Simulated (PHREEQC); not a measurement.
PHREEQC input (ion-association model, wateq4f.dat):

```
SOLUTION 1
  temp 40
  units mol/kgw
  pH 7 charge
  Cl 0.12
  S(6) 0.0446
  Cu(2) 0.043
  Ni 0.0016
END
```

Output (species under 1e-12 mol/kgw left out):

```
Initial solution 1.

-----------------------------Solution composition------------------------------

	Elements           Molality       Moles

	Cl                1.200e-01   1.200e-01
	Cu(2)             4.300e-02   4.300e-02
	Ni                1.600e-03   1.600e-03
	S(6)              4.460e-02   4.460e-02

----------------------------Description of solution----------------------------

                                       pH  =   1.152      Charge balance
                                       pe  =   4.000
                        Activity of water  =   0.995
                 Ionic strength (mol/kgw)  =   2.021e-01
                       Mass of water (kg)  =   1.000e+00
                 Total alkalinity (eq/kg)  =  -1.200e-01
                       Temperature (°C)  =  40.00
                  Electrical balance (eq)  =   4.927e-16
 Percent error, 100*(Cat-|An|)/(Cat+|An|)  =   0.00
                               Iterations  =  11
                                  Total H  = 1.111324e+02
                                  Total O  = 5.568462e+01

----------------------------Distribution of species----------------------------

                                               Log       Log       Log    mole V
   Species          Molality    Activity  Molality  Activity     Gamma  cm³/mol

   H+              8.884e-02   7.045e-02    -1.051    -1.152    -0.101      0.00
   H2O             5.551e+01   9.951e-01     1.744    -0.002     0.000     18.16
Cl            1.200e-01
   Cl-             1.133e-01   7.988e-02    -0.946    -1.098    -0.152     (0)
   CuCl+           6.113e-03   4.350e-03    -2.214    -2.361    -0.148     (0)
   CuCl2           2.079e-04   2.178e-04    -3.682    -3.662     0.020     (0)
   NiCl+           1.045e-04   7.733e-05    -3.981    -4.112    -0.131     (0)
   NiCl2           2.141e-05   2.243e-05    -4.669    -4.649     0.020     (0)
   CuCl3-          1.117e-07   7.949e-08    -6.952    -7.100    -0.148     (0)
   CuCl4-2         1.537e-10   4.429e-11    -9.813   -10.354    -0.540     (0)
Cu(2)         4.300e-02
   Cu+2            3.165e-02   1.006e-02    -1.500    -1.998    -0.498     (0)
   CuCl+           6.113e-03   4.350e-03    -2.214    -2.361    -0.148     (0)
   CuSO4           5.030e-03   5.270e-03    -2.298    -2.278     0.020     (0)
   CuCl2           2.079e-04   2.178e-04    -3.682    -3.662     0.020     (0)
   CuCl3-          1.117e-07   7.949e-08    -6.952    -7.100    -0.148     (0)
   CuOH+           1.996e-09   1.420e-09    -8.700    -8.848    -0.148     (0)
   CuCl4-2         1.537e-10   4.429e-11    -9.813   -10.354    -0.540     (0)
   Cu2(OH)2+2      1.215e-11   3.645e-12   -10.915   -11.438    -0.523     (0)
Ni            1.600e-03
   Ni+2            1.285e-03   3.854e-04    -2.891    -3.414    -0.523     (0)
   NiSO4           1.887e-04   1.976e-04    -3.724    -3.704     0.020     (0)
   NiCl+           1.045e-04   7.733e-05    -3.981    -4.112    -0.131     (0)
   NiCl2           2.141e-05   2.243e-05    -4.669    -4.649     0.020     (0)
   Ni(SO4)2-2      7.280e-08   2.183e-08    -7.138    -7.661    -0.523     (0)
   NiOH+           2.772e-12   2.051e-12   -11.557   -11.688    -0.131     (0)
S(6)          4.460e-02
   HSO4-           3.116e-02   2.251e-02    -1.506    -1.648    -0.141     (0)
   SO4-2           8.223e-03   2.326e-03    -2.085    -2.633    -0.549     (0)
   CuSO4           5.030e-03   5.270e-03    -2.298    -2.278     0.020     (0)
   NiSO4           1.887e-04   1.976e-04    -3.724    -3.704     0.020     (0)
   Ni(SO4)2-2      7.280e-08   2.183e-08    -7.138    -7.661    -0.523     (0)

------------------------------Saturation indices-------------------------------

  Phase               SI** log IAP   log K(313 K,   1 atm)

  Antlerite       -12.32     -4.03    8.29  Cu3(OH)4SO4
  Atacamite        -8.33     -1.64    6.68  Cu2(OH)3Cl
  Brochantite     -19.06     -3.72   15.34  Cu4(OH)6SO4
  Bunsenite       -12.72     -1.11   11.61  NiO
  Chalcanthite     -2.05     -4.64   -2.59  CuSO4:5H2O
  Cu(OH)2          -7.80      0.30    8.10  Cu(OH)2
  CuOCuSO4        -14.61     -4.33   10.28  CuO:CuSO4
  CuSO4            -7.00     -4.63    2.37  CuSO4
  H2(g)           -10.30    -13.52   -3.21  H2
  H2O(g)           -1.14     -0.00    1.14  H2O
  Langite         -19.13     -3.73   15.40  Cu4(OH)6SO4:H2O
  Melanothallite   -7.49     -4.19    3.30  CuCl2
  Morenosite       -3.81     -6.06   -2.26  NiSO4:7H2O
  Ni(OH)2         -12.98     -1.11   11.87  Ni(OH)2
  Ni4(OH)6SO4     -41.39     -9.39   32.00  Ni4(OH)6SO4
  O2(g)           -57.76    -60.74   -2.98  O2
  Retgersite       -4.06     -6.06   -2.00  NiSO4:6H2O
  Tenorite         -6.78      0.30    7.08  CuO

**For a gas, SI = log10(fugacity). Fugacity = pressure * phi / 1 atm.
  For ideal gases, phi = 1.
```

This is a speciation only: nothing precipitates in the calculation. Complexes and solids missing from the database can't appear. At this temperature some constants are extrapolated from 25 °C, and those without enthalpy data are left unchanged. Rows of some solids may be left out of the saturation table. The pe isn't typed and stays at its default of 4, so the indices of metals, sulfur and redox gases mean little. Solids whose constants lack an enthalpy keep their 25 °C log K in the table.
